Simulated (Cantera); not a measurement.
Equilibrium for silicon carbide growth: CH3SiH3 + C2H2 + H2

Charge: 1 mol CH3SiH3, a varied amount of C2H2, 85 mol H2, at 1.00 bar.

These are equilibrium values from Cantera (NASA tables, ideal gas, pure condensed phases), not measurements of a reactor. Candidate condensed phases: C, C6H6, C7H8, C8H18, Si, SiC; 87 gas species. The feed counts by its element totals alone. The numbers say what is thermodynamically allowed, not how fast it happens.

Stable condensed phases:

```
T in K \ n(C2H2) in mol
         0.0079  0.023  0.038  0.053  0.068  0.083  0.099   0.11   0.13   0.14   0.16   0.17
   2175       A      A      A      A      A      A      A      A      A      A      A      A
   2150       A      A      A      A      A      A      A      A      A      A      A      A
   2125       A      A      A      A      A      A      A      A      A      A      A      B
   2100       A      A      A      A      A      A      A      A      A      A      B      B
   2075       A      A      A      A      A      A      A      A      B      B      B      B
   2050       A      A      A      A      A      A      A      A      B      B      B      B
   2025       A      A      A      A      A      A      B      B      B      B      B      B
   2000       A      A      A      A      A      A      B      B      B      B      B      B
   1975       A      A      A      A      A      B      B      B      B      B      B      B
   1950       A      A      A      A      A      B      B      B      B      B      B      B
   1925       A      A      A      A      B      B      B      B      B      B      B      B
   1900       A      A      A      A      B      B      B      B      B      B      B      B
   1875       A      A      A      A      B      B      B      B      B      B      B      B
```

A: SiC; B: C + SiC.
